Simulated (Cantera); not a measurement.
# Metals in furnace atmospheres: Cu + NH3 + CO

Feed: 1 mol Cu, 3.9 mol NH3, 16 mol CO, held at 1275 K and 750 Torr.

Equilibrium computed with Cantera from the NASA thermochemical tables; the gas is ideal and each condensed phase is pure. Candidate condensed phases: C, C6H6, C7H8, C8H18, Cu, CuO, Cu(OH)2, Cu2O, H2O; 139 gas species. Kinetics and transport are ignored.

| Property | Value |
|---|---|
| x(CO) | 0.668 |
| x(H2) | 0.244 |
| x(N2) | 0.0824 |
| x(CO2) | 0.00313 |
| x(H2O) | 0.00190 |
| x(CH4) | 0.000552 |
| x(HCN) | 2.31e-5 |
| x(NH3) | 4.76e-6 |
| n(C(graphite)) | 0.105 mol |
| n(Cu(s)) | 1.000 mol |
| gas amount | 23.67 mol |
| log10 activity of Cu(OH)2(s) (absent) | -13.86 |
